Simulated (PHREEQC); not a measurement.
TMAH is added in steps, without added water, to 1 kg of water holding 0.028 mol/kgw NaH2PO4, 0.025 mol/kgw HF and 0.0073 mol/kgw NiSO4, at 25 °C. Oxygen alone is held at its pressure in air (log pO2 = -0.68). CO2 from the air is kept out. Nothing may precipitate in this run.

Base run: PHREEQC, ion-association model, wateq4f.dat. Each further column changes one thing. The table gives pH.

```csv
TMAH added (mol),base,NiSO4 from 0.0073 to 0.00073 mol/kgw,solids may form
0,2.73,2.73,2.73
0.0111,3.18,[?],3.18
0.02035,3.81,[?],3.81
0.03145,6.37,[?],5.15
0.04255,7.09,[?],6.61
0.05365,9.04,9.58,[?]
0.0629,9.90,11.20,8.73
0.074,10.78,11.66,[?]
```

Problem. Fill in the missing entries.

Solution. 
- 0.0111, NiSO4 from 0.0073 to 0.00073 mol/kgw: 3.20
- 0.02035, NiSO4 from 0.0073 to 0.00073 mol/kgw: 3.83
- 0.03145, NiSO4 from 0.0073 to 0.00073 mol/kgw: 6.39
- 0.04255, NiSO4 from 0.0073 to 0.00073 mol/kgw: 7.11
- 0.05365, solids may form: 7.52
- 0.074, solids may form: 11.07

In at least one series the solution becomes supersaturated in solids that the run did not let form, among them Ni(OH)2, Ni3(PO4)2, Ni4(OH)6SO4. (CH3)4N+ isn't in the database: it is added as a free cation with an ion size of 4 Å. wateq4f.dat counts part of the HF as a dimer, H2F2, which phreeqc.dat doesn't know; its constant is uncertain. H3PO4, which wateq4f.dat lacks, is added to it with the constant of phreeqc.dat. The database has no phosphate complexes of Ni. The database's Ni(OH)2 is the aged solid; a fresh precipitate is more soluble. Solids allowed in the column 'solids may form': Ni(OH)2, Ni3(PO4)2, Ni4(OH)6SO4, Mirabilite, Morenosite.
